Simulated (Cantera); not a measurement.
A closed system holds: 1 mol SiC, 0.15 mol CO₂, 4.6 mol N₂, held at 1.33 mbar.

These are equilibrium values from Cantera (NASA tables, ideal gas, pure condensed phases), not measurements of a reactor. Candidate condensed phases: C, Si, SiC, SiO₂, Si₂N₂O, Si₃N₄; 34 gas species. N₂ is the only nitrogen source here; it is nearly inert below about 1500 K, so the nitride shown seldom forms there in practice. Mutual solubility and eutectic melting of coexisting phases are not modelled. Kinetics and transport are ignored. All values below are at 1375 K.

Base state: N₂ 0.988, CO 0.0121, SiO 1.34e-5 (mole fractions); condensed: C(graphite) + SiC(s) + Si₂N₂O(s).

Q: What changes in the equilibrium state with this change: SiC replaced by Si?

A: 
```tsv
species	before	after
N₂	0.988	1.000
CO	0.0121	0.000161
SiO	1.34e-5	3.14e-6
C(graphite), mol	0.590	0
SiC(s), mol	0.507	0.149
Si₂N₂O(s), mol	0.247	0.299
Si₃N₄(s), mol	0	0.0840
```
